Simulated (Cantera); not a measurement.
Input (Python, Cantera) and output of one run.

```python
import numpy as np
import cantera as ct

gas_names = [...]  # 123 gases of nasa_gas.yaml made of C, H, O, Si
cond_names = """
    C(gr) C6H6(L) C7H8(L) C8H18(L),n-octa H2O(s) H2O(L) Si(cr) Si(L) SiC(b) SiO2(Lqz) SiO2(hqz) SiO2(L)
""".split()


# ... load() reads the species with a 1 bar reference pressure and builds the phases ...
atoms = {
    'TEOS': {'Si': 1, 'C': 8, 'H': 20, 'O': 4},
    'CO2': {'C': 1, 'O': 2},
}
top_T = {'C(gr)': 4500, 'SiC(b)': 3050}  # K; cautious upper limits of use, not melting points


# ... equilibrate(T, P, feed) seeds the gas with the atoms and calls Mixture.equilibrate('TP', solver="vcs", rtol=1e-11, max_steps=5000) ...
results = []
P = 1000  # Pa
for T in [748, 848, 948, 1048, 1148, 1248, 1348, 1448, 1548, 1648, 1748, 1848, 1948, 2048]:
    for m in [0.75, 1.4, 2, 2.7, 3.3, 4, 4.6, 5.3]:
        feed = {'TEOS': 1, 'CO2': m}  # mol
        mix = equilibrate(T, P, feed)
        results.append((T, P, feed, dict(zip(mix.species_names, mix.species_moles))))

for T, P, feed, n in results:
    print(f"{T:7g} {feed['CO2']:10.4g}  " + (" + ".join(c for c in cond_names if n.get(c, 0) > 1e-12) or "gas only"))
```

Result:

```
    748       0.75  C(gr) + SiO2(Lqz)
    748        1.4  C(gr) + SiO2(Lqz)
    748          2  C(gr) + SiO2(Lqz)
    748        2.7  C(gr) + SiO2(Lqz)
    748        3.3  C(gr) + SiO2(Lqz)
    748          4  C(gr) + SiO2(Lqz)
    748        4.6  C(gr) + SiO2(Lqz)
    748        5.3  C(gr) + SiO2(Lqz)
    848       0.75  C(gr) + SiO2(hqz)
    848        1.4  C(gr) + SiO2(hqz)
    848          2  C(gr) + SiO2(hqz)
    848        2.7  C(gr) + SiO2(hqz)
    848        3.3  C(gr) + SiO2(hqz)
    848          4  C(gr) + SiO2(hqz)
    848        4.6  C(gr) + SiO2(hqz)
    848        5.3  C(gr) + SiO2(hqz)
    948       0.75  C(gr) + SiO2(hqz)
    948        1.4  C(gr) + SiO2(hqz)
    948          2  C(gr) + SiO2(hqz)
    948        2.7  C(gr) + SiO2(hqz)
    948        3.3  C(gr) + SiO2(hqz)
    948          4  C(gr) + SiO2(hqz)
    948        4.6  C(gr) + SiO2(hqz)
    948        5.3  C(gr) + SiO2(hqz)
   1048       0.75  C(gr) + SiO2(hqz)
   1048        1.4  C(gr) + SiO2(hqz)
   1048          2  C(gr) + SiO2(hqz)
   1048        2.7  C(gr) + SiO2(hqz)
   1048        3.3  C(gr) + SiO2(hqz)
   1048          4  C(gr) + SiO2(hqz)
   1048        4.6  C(gr) + SiO2(hqz)
   1048        5.3  C(gr) + SiO2(hqz)
   1148       0.75  C(gr) + SiO2(hqz)
   1148        1.4  C(gr) + SiO2(hqz)
   1148          2  C(gr) + SiO2(hqz)
   1148        2.7  C(gr) + SiO2(hqz)
   1148        3.3  C(gr) + SiO2(hqz)
   1148          4  C(gr) + SiO2(hqz)
   1148        4.6  C(gr) + SiO2(hqz)
   1148        5.3  C(gr) + SiO2(hqz)
   1248       0.75  C(gr) + SiO2(hqz)
   1248        1.4  C(gr) + SiO2(hqz)
   1248          2  C(gr) + SiO2(hqz)
   1248        2.7  C(gr) + SiO2(hqz)
   1248        3.3  C(gr) + SiO2(hqz)
   1248          4  C(gr) + SiO2(hqz)
   1248        4.6  C(gr) + SiO2(hqz)
   1248        5.3  C(gr) + SiO2(hqz)
   1348       0.75  C(gr) + SiO2(hqz)
   1348        1.4  C(gr) + SiO2(hqz)
   1348          2  C(gr) + SiO2(hqz)
   1348        2.7  C(gr) + SiO2(hqz)
   1348        3.3  C(gr) + SiO2(hqz)
   1348          4  C(gr) + SiO2(hqz)
   1348        4.6  C(gr) + SiO2(hqz)
   1348        5.3  C(gr) + SiO2(hqz)
   1448       0.75  C(gr) + SiC(b)
   1448        1.4  C(gr) + SiC(b)
   1448          2  C(gr) + SiC(b)
   1448        2.7  C(gr) + SiC(b)
   1448        3.3  SiC(b) + SiO2(hqz)
   1448          4  SiC(b) + SiO2(hqz)
   1448        4.6  SiC(b) + SiO2(hqz)
   1448        5.3  SiC(b) + SiO2(hqz)
   1548       0.75  C(gr) + SiC(b)
   1548        1.4  C(gr) + SiC(b)
   1548          2  C(gr) + SiC(b)
   1548        2.7  C(gr) + SiC(b)
   1548        3.3  SiC(b)
   1548          4  SiC(b)
   1548        4.6  SiC(b) + SiO2(hqz)
   1548        5.3  SiC(b) + SiO2(hqz)
   1648       0.75  C(gr) + SiC(b)
   1648        1.4  C(gr) + SiC(b)
   1648          2  C(gr) + SiC(b)
   1648        2.7  C(gr) + SiC(b)
   1648        3.3  SiC(b)
   1648          4  SiC(b)
   1648        4.6  SiC(b)
   1648        5.3  SiO2(hqz)
   1748       0.75  C(gr) + SiC(b)
   1748        1.4  C(gr) + SiC(b)
   1748          2  C(gr) + SiC(b)
   1748        2.7  C(gr) + SiC(b)
   1748        3.3  SiC(b)
   1748          4  SiC(b)
   1748        4.6  SiC(b)
   1748        5.3  SiO2(L)
   1848       0.75  C(gr) + SiC(b)
   1848        1.4  C(gr) + SiC(b)
   1848          2  C(gr) + SiC(b)
   1848        2.7  C(gr) + SiC(b)
   1848        3.3  SiC(b)
   1848          4  SiC(b)
   1848        4.6  SiC(b)
   1848        5.3  SiO2(L)
   1948       0.75  C(gr) + SiC(b)
   1948        1.4  C(gr) + SiC(b)
   1948          2  C(gr) + SiC(b)
   1948        2.7  C(gr) + SiC(b)
   1948        3.3  SiC(b)
   1948          4  SiC(b)
   1948        4.6  SiC(b)
   1948        5.3  gas only
   2048       0.75  C(gr) + SiC(b)
   2048        1.4  C(gr) + SiC(b)
   2048          2  C(gr) + SiC(b)
   2048        2.7  C(gr) + SiC(b)
   2048        3.3  SiC(b)
   2048          4  SiC(b)
   2048        4.6  SiC(b)
   2048        5.3  gas only
```

Cantera equilibrium calculation (NASA polynomials, part measured and part estimated; ideal gas, pure solids and liquids). The feed counts by its element totals alone. Mutual solubility and eutectic melting of coexisting phases are not modelled. The tables hold silica as quartz up to 1696 K and as liquid above; real silica turns to tridymite and cristobalite and melts near 1996 K.
